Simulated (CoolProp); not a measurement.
The fluid at 298.15 K and 0.0278 MPa is compressed adiabatically to 0.167 MPa with isentropic efficiency 0.85. The same conditions are run with several fluids, on thermodynamics alone (safety and materials aside).

Model: reference Helmholtz-energy equation of state of each fluid (n-pentane: Thol 2019; R13: Platzer 1990; R1234yf: Lemmon 2022; R1123: Akasaka 2020; cis-2-butene: Lemmon 2005), in CoolProp. The equations of Platzer and Polt are older, rougher fits.

Task: Rank n-pentane, R13, R1234yf, R1123, cis-2-butene by work (kJ/kg), highest first.

Result: cis-2-butene (100), n-pentane (74.9), R1123 (70.5), R13 (55.6), R1234yf (48.7)

```json
[
 {"fluid": "n-pentane", "final temperature (K)": "343.6", "final density (kg/m³)": "4.44"},
 {"fluid": "R13", "final temperature (K)": "380.1", "final density (kg/m³)": "5.56"},
 {"fluid": "R1234yf", "final temperature (K)": "351.4", "final density (kg/m³)": "6.66"},
 {"fluid": "R1123", "final temperature (K)": "376.8", "final density (kg/m³)": "4.41"},
 {"fluid": "cis-2-butene", "final temperature (K)": "364.4", "final density (kg/m³)": "3.17"}
]
```
